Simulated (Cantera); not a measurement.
What does this Cantera script print?

```python
import numpy as np
import cantera as ct

gas_names = [...]  # 109 gases of nasa_gas.yaml made of C, Cl, H, Si
cond_names = """
    C(gr) C6H6(L) C7H8(L) C8H18(L),n-octa Si(cr) Si(L) SiC(b)
""".split()


# ... load() reads the species with a 1 bar reference pressure and builds the phases ...
atoms = {
    'SiCl4': {'Si': 1, 'CL': 4},
    'C3H8': {'C': 3, 'H': 8},
    'H2': {'H': 2},
}
top_T = {'C(gr)': 4500, 'SiC(b)': 3050}  # K; cautious upper limits of use, not melting points


# ... equilibrate(T, P, feed) seeds the gas with the atoms and calls Mixture.equilibrate('TP', solver="vcs", rtol=1e-11, max_steps=5000) ...
results = []
P = 1000  # Pa
for T in [998, 1048, 1098, 1148, 1198, 1248, 1298, 1348, 1398, 1448, 1498]:
    for m in [2.4, 3.2, 4.5, 6.1, 8.4, 12, 16, 22, 30]:
        feed = {'SiCl4': 1, 'C3H8': 0.27, 'H2': m}  # mol
        mix = equilibrate(T, P, feed)
        results.append((T, P, feed, dict(zip(mix.species_names, mix.species_moles))))

for T, P, feed, n in results:
    print(f"{T:7g} {feed['H2']:10.4g}  " + (" + ".join(c for c in cond_names if n.get(c, 0) > 1e-12) or "gas only"))
```

Output:

```
    998        2.4  C(gr) + SiC(b)
    998        3.2  C(gr) + SiC(b)
    998        4.5  C(gr) + SiC(b)
    998        6.1  C(gr) + SiC(b)
    998        8.4  C(gr) + SiC(b)
    998         12  C(gr) + SiC(b)
    998         16  C(gr) + SiC(b)
    998         22  SiC(b)
    998         30  SiC(b)
   1048        2.4  C(gr) + SiC(b)
   1048        3.2  C(gr) + SiC(b)
   1048        4.5  C(gr) + SiC(b)
   1048        6.1  C(gr) + SiC(b)
   1048        8.4  C(gr) + SiC(b)
   1048         12  C(gr) + SiC(b)
   1048         16  SiC(b)
   1048         22  SiC(b)
   1048         30  SiC(b)
   1098        2.4  C(gr) + SiC(b)
   1098        3.2  C(gr) + SiC(b)
   1098        4.5  C(gr) + SiC(b)
   1098        6.1  C(gr) + SiC(b)
   1098        8.4  C(gr) + SiC(b)
   1098         12  SiC(b)
   1098         16  SiC(b)
   1098         22  SiC(b)
   1098         30  SiC(b)
   1148        2.4  C(gr) + SiC(b)
   1148        3.2  C(gr) + SiC(b)
   1148        4.5  C(gr) + SiC(b)
   1148        6.1  C(gr) + SiC(b)
   1148        8.4  SiC(b)
   1148         12  SiC(b)
   1148         16  SiC(b)
   1148         22  SiC(b)
   1148         30  SiC(b)
   1198        2.4  C(gr) + SiC(b)
   1198        3.2  C(gr) + SiC(b)
   1198        4.5  C(gr) + SiC(b)
   1198        6.1  SiC(b)
   1198        8.4  SiC(b)
   1198         12  SiC(b)
   1198         16  SiC(b)
   1198         22  SiC(b)
   1198         30  SiC(b)
   1248        2.4  C(gr) + SiC(b)
   1248        3.2  C(gr) + SiC(b)
   1248        4.5  SiC(b)
   1248        6.1  SiC(b)
   1248        8.4  SiC(b)
   1248         12  SiC(b)
   1248         16  SiC(b)
   1248         22  SiC(b)
   1248         30  SiC(b)
   1298        2.4  C(gr) + SiC(b)
   1298        3.2  C(gr) + SiC(b)
   1298        4.5  SiC(b)
   1298        6.1  SiC(b)
   1298        8.4  SiC(b)
   1298         12  SiC(b)
   1298         16  SiC(b)
   1298         22  SiC(b)
   1298         30  SiC(b)
   1348        2.4  C(gr) + SiC(b)
   1348        3.2  SiC(b)
   1348        4.5  SiC(b)
   1348        6.1  SiC(b)
   1348        8.4  SiC(b)
   1348         12  SiC(b)
   1348         16  SiC(b)
   1348         22  SiC(b)
   1348         30  SiC(b)
   1398        2.4  C(gr) + SiC(b)
   1398        3.2  SiC(b)
   1398        4.5  SiC(b)
   1398        6.1  SiC(b)
   1398        8.4  SiC(b)
   1398         12  SiC(b)
   1398         16  SiC(b)
   1398         22  SiC(b)
   1398         30  SiC(b)
   1448        2.4  C(gr) + SiC(b)
   1448        3.2  SiC(b)
   1448        4.5  SiC(b)
   1448        6.1  SiC(b)
   1448        8.4  SiC(b)
   1448         12  SiC(b)
   1448         16  SiC(b)
   1448         22  SiC(b)
   1448         30  SiC(b)
   1498        2.4  C(gr) + SiC(b)
   1498        3.2  SiC(b)
   1498        4.5  SiC(b)
   1498        6.1  SiC(b)
   1498        8.4  SiC(b)
   1498         12  SiC(b)
   1498         16  SiC(b)
   1498         22  SiC(b)
   1498         30  SiC(b)
```

Cantera equilibrium calculation (NASA polynomials, part measured and part estimated; ideal gas, pure solids and liquids). The tables' values for SiCl3 are old estimates.
